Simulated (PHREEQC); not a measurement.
0.049 mol of Quartz (SiO2) reacts with 1 kg of water at 60 °C by the database's rate law, with 2.7 m² per mol, salt factor 1. Oxygen is held at 0.21 atm. CO2 is held at log p = -0.5 (atm). No other solid was allowed to form.

Computed with PHREEQC (ion-association model, phreeqc.dat).

Question: Predict dissolved Si (mol/kgw) at time (s) = 1260000, 3150000, 1.26e8.

Answer: 
```tsv
time (s)	dissolved Si (mol/kgw)
1260000	1.53e-7
3150000	3.83e-7
1.26e8	1.50e-5
```

Complexes and solids missing from the database can't appear. At this temperature some constants are extrapolated from 25 °C, and those without enthalpy data are left unchanged.
